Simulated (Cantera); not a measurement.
Cantera with NASA thermochemical tables; ideal gases at 1 bar, condensed phases pure. Values are per mole of reaction as written; species without (g) are pure solids or liquids, kept so even where they would boil at 1 bar. TiC, TiO: taken at fixed stoichiometry.

Problem. Between 300 and 1775 K, where is each reaction favourable under standard conditions?
- 3 TiO + C → TiC + Ti2O3

Solution. 
- 3 TiO + C → TiC + Ti2O3: ΔG° is -74 kJ at 300 K and -73 kJ at 1775 K; it stays negative (K > 1). ΔH° is -96 kJ and ΔS° -13 J/K at 1775 K.
